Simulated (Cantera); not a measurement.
What does this Cantera script print?

```python
import numpy as np
import cantera as ct

gas_names = [...]  # 151 gases of nasa_gas.yaml made of C, H, N, O, Si
cond_names = """
    C(gr) C6H6(L) C7H8(L) C8H18(L),n-octa H2O(s) H2O(L) Si(cr) Si(L) SiC(b) SiO2(Lqz) SiO2(hqz) SiO2(L)
    Si2N2O(s) Si3N4(a)
""".split()


# ... load() reads the species with a 1 bar reference pressure and builds the phases ...
atoms = {
    'Si': {'Si': 1},
    'CO': {'C': 1, 'O': 1},
    'NH3': {'N': 1, 'H': 3},
}
top_T = {'C(gr)': 4500, 'SiC(b)': 3050, 'Si2N2O(s)': 2100, 'Si3N4(a)': 2400}  # K; cautious upper limits of use, not melting points


# ... equilibrate(T, P, feed) seeds the gas with the atoms and calls Mixture.equilibrate('TP', solver="vcs", rtol=1e-11, max_steps=5000) ...
results = []
T = 1323  # K
P = 9200  # Pa
for m in [0.72, 0.82, 0.94, 1.1, 1.2, 1.4, 1.6, 1.8, 2.1, 2.4, 2.7, 3.1]:
    feed = {'Si': 1, 'CO': 0.85, 'NH3': m}  # mol
    mix = equilibrate(T, P, feed)
    results.append((T, P, feed, dict(zip(mix.species_names, mix.species_moles))))

top = {s: max(r[3][s] / sum(r[3][g] for g in gas_names) for r in results) for s in gas_names}
cols = sorted((s for s in top if top[s] > 0.001), key=lambda s: -top[s])[:5]
seen = [c for c in cond_names if any(r[3].get(c, 0) > 1e-12 for r in results)]
print("log10 of partial pressures in bar; condensed amounts in mol")
print(f"{'n(NH3)':>10s}" + "".join(f"{s[:9]:>10s}" for s in cols + seen))
for T, P, feed, n in results:
    ng = sum(n[g] for g in gas_names)
    print(f"{feed['NH3']:10.4g}" + "".join(f"{np.log10(max(n[s] / ng * P / 1e5, 1e-99)):10.3f}" for s in cols)
          + "".join(f"{n.get(c, 0):10.4g}" for c in seen))
```

Result:

```
log10 of partial pressures in bar; condensed amounts in mol
    n(NH3)        H2        N2        CO     C(gr)    SiC(b) SiO2(hqz) Si2N2O(s)
      0.72    -1.041    -5.637    -3.044    0.7982    0.0404    0.2396      0.36
      0.82    -1.061    -3.492    -2.329     0.783         0    0.1891    0.4054
      0.94    -1.091    -2.682    -2.059    0.6976         0    0.1322    0.4339
       1.1    -1.114    -2.386    -1.960     0.614         0   0.07652    0.4617
       1.2    -1.125    -2.292    -1.929    0.5666         0   0.04498    0.4775
       1.4    -1.138    -2.158    -1.915     0.499         0         0       0.5
       1.6    -1.141    -2.043    -1.977    0.4988         0         0       0.5
       1.8    -1.143    -1.972    -2.030    0.4986         0         0       0.5
       2.1    -1.146    -1.903    -2.100    0.4983         0         0       0.5
       2.4    -1.148    -1.859    -2.160     0.498         0         0       0.5
       2.7    -1.149    -1.827    -2.212    0.4978         0         0       0.5
       3.1    -1.151    -1.797    -2.274    0.4974         0         0       0.5
```

These are equilibrium values from Cantera (NASA tables, ideal gas, pure condensed phases), not measurements of a reactor. Mutual solubility and eutectic melting of coexisting phases are not modelled. The tables hold silica as quartz up to 1696 K and as liquid above; real silica turns to tridymite and cristobalite and melts near 1996 K.
